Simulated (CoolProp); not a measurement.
The fluid at 382.26 K and 2.46 MPa is throttled through a valve to 0.951 MPa with no heat exchange. The same conditions are run with several fluids, on thermodynamics alone (safety and materials aside).

The numbers come from the reference Helmholtz-energy equation of state of each fluid (R152A: Outcalt 1996; hydrogen chloride: Thol 2018; ethylene: Smukala 2000; CHF3 (R23): Penoncello 2003; R404A: Lemmon 2003) in CoolProp. Blends and air are pseudo-pure fits.

Rank R152A, hydrogen chloride, ethylene, CHF3 (R23), R404A by temperature change (K), highest first.

ethylene (-8.4), CHF3 (R23) (-9.8), R404A (-13.6), hydrogen chloride (-13.9), R152A (-22.1)

| fluid | final density (kg/m³) |
|---|---|
| R152A | 23.5 |
| hydrogen chloride | 11.7 |
| ethylene | 8.81 |
| CHF3 (R23) | 22.2 |
| R404A | 32.8 |
